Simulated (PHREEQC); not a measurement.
Solution (5 °C): 2.6 mmol/kgw KF, 0.08 mmol/kgw Cs2SO4 and 0.85 mmol/kgw BaCl2. Closed to the air; pH follows from the charge balance.

All values are PHREEQC results (ion-association model, wateq4f.dat), not measurements.

Precipitation was switched off in this run.

Q: Predict the pH.

A: pH 7.63.

Q: In which forms is Ba present?

A: Ba+2 98 %, BaSO4 1.8 % of the Ba.

Examples of supersaturated solids here: Barite. Others may be too. Complexes and solids missing from the database can't appear. Constants without temperature data keep their 25 °C values here.
